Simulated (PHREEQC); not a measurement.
Predominance of As at 40 °C: total As 2e-06 mol/kgw, in an inert sodium salt; pH is set by adding NaOH or an inert acid, and the ionic strength runs from 0.0010 to 0.45 mol/kgw over the map. No CO2 enters from the air. The second axis is pe, inside the stability field of water, with full redox equilibrium. The run lets Arsenolite, As_native precipitate or redissolve, and no other solid.  Each point names the form that holds most of the As.

The numbers come from PHREEQC with the ion-association model, wateq4f.dat.

Q: Which form predominates at each of these points? (1) pH 13, pe 3 (Eh 0.19 V); (2) pH 10, pe -2 (Eh -0.12 V); (3) pH 13, pe -5 (Eh -0.31 V); (4) pH 6, pe 12 (Eh 0.75 V).

A: (1) AsO4-3; (2) HAsO4-2; (3) AsO4-3; (4) H2AsO4-.

Phases and species missing from the database can't appear, and slow reactions may keep a real system off this map. At this temperature some constants are extrapolated from 25 °C, and those without enthalpy data are left unchanged.
